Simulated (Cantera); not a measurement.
## Reactions in the system Cr-H-N-O

Cantera with NASA thermochemical tables; ideal gases at 1 bar, condensed phases pure. Values are per mole of reaction as written; species without (g) are pure solids or liquids, kept so even where they would boil at 1 bar.

CrO₃(g) + 3 H₂(g) + N(g) ⇌ CrN + 3 H₂O(g)

```csv
T (K),ΔH° (kJ),ΔS° (J/K),ΔG° (kJ),log10 K
300,-1022.6,-207.9,-960.2,167.19
598,-1028.6,-221.5,-896.2,78.28
623,-1029.2,-222.4,-890.6,74.67
648,-1029.7,-223.3,-885.0,71.34
673,-1030.3,-224.1,-879.5,68.26
698,-1030.8,-224.8,-873.8,65.39
723,-1031.3,-225.5,-868.2,62.72
748,-1031.8,-226.2,-862.6,60.23
773,-1032.2,-226.8,-856.9,57.90
798,-1032.7,-227.4,-851.2,55.72
823,-1033.2,-228.0,-845.5,53.66
848,-1033.6,-228.5,-839.8,51.73
```
